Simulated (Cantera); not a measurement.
Source: NASA polynomial tables (part measured, part estimated), evaluated in Cantera. Values are per mole of reaction as written; species without (g) are pure solids or liquids, kept so even where they would boil at 1 bar.

Q: Between 700 and 850 K, where is each reaction favourable under standard conditions?
- 2 Mg(OH)2 + O2(g) + 7 C2H4(g) ⇌ 4 C3H8(g) + 2 MgCO3
- C2H5OH(g) + 2 H(g) + MgO ⇌ 2 CH3OH(g) + Mg

A: 
- 2 Mg(OH)2 + O2(g) + 7 C2H4(g) ⇌ 4 C3H8(g) + 2 MgCO3: ΔG° is -697 kJ at 700 K and -597 kJ at 850 K; it stays negative (K > 1). ΔH° is -1164 kJ and ΔS° -667 J/K at 850 K.
- C2H5OH(g) + 2 H(g) + MgO ⇌ 2 CH3OH(g) + Mg: ΔG° is 22 kJ at 700 K and 31 kJ at 850 K; it stays positive (K < 1). ΔH° is -20 kJ and ΔS° -60 J/K at 850 K.
